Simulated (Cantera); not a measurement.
Charge: 1 mol Ti(NMe2)4, 0.11 mol O2, held at 1523 K and 13300 Pa.

Cantera equilibrium calculation (NASA polynomials, part measured and part estimated; ideal gas, pure solids and liquids). Candidate condensed phases: C, C6H6, C7H8, C8H18, H2O, Ti, TiC, TiN, TiO, TiO2, Ti2O3, Ti3O5, Ti4O7; 139 gas species. The feed counts by its element totals alone. TiN: taken at fixed stoichiometry. Equilibrium is a limit: real reactors are often held back by kinetics, nucleation or transport.

What is the equilibrium state?


```
Property                                Result
-----------------------------------  ---------
x(H2)                                    0.874
x(N2)                                    0.109
x(CO)                                   0.0160
x(HCN)                                0.000383
x(CH4)                                0.000235
x(H)                                   5.92e-5
x(C2H2 (acetylene))                    1.03e-5
x(HNC)                                 6.96e-6
x(H2O)                                 2.73e-6
n(C(graphite))                        7.77 mol
n(TiN(s))                             1.00 mol
gas amount                           13.72 mol
log10 activity of Ti(β) (absent)         -5.73
log10 activity of Ti2O3(s) (absent)      -6.78
log10 activity of Ti3O5(s) (absent)     -11.21
```
